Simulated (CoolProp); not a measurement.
A single-stage vapour-compression cycle with the fluid: evaporating at 327.15 K (dew point), condensing at 364.15 K (bubble point), superheat 0 K, subcooling 0 K, compressor efficiency 0.8, no pressure losses. The same conditions are run with several fluids, on thermodynamics alone (safety and materials aside).

Values from CoolProp's reference Helmholtz-energy equation of state of each fluid (R134a: Tillner-Roth 1994; cyclopentane: Gedanitz 2015; isobutene: Lemmon 2005; n-heptane: Span 2003; R1233zd(E): Akasaka 2022; 1-butene: Lemmon 2005).

Problem. Rank R134a, cyclopentane, isobutene, n-heptane, R1233zd(E), 1-butene by cooling COP, highest first.

Solution. cyclopentane (6.21), n-heptane (5.96), R1233zd(E) (5.73), 1-butene (5.47), isobutene (5.41), R134a (4.16)

| fluid | pressure ratio | discharge temperature (K) | refrigerating effect (kJ/kg) | volumetric capacity (kJ/m³) |
|---|---|---|---|---|
| R134a | 2.27 | 372.3 | 79.6 | 5890 |
| cyclopentane | 2.83 | 366.4 | 309 | 981 |
| isobutene | 2.28 | 364.2 | 223 | 3660 |
| n-heptane | 3.66 | 364.1 | 257 | 214 |
| R1233zd(E) | 2.59 | 364.1 | 127 | 2220 |
| 1-butene | 2.28 | 365.1 | 228 | 3630 |

The compression ends wet for: n-heptane; R1233zd(E).
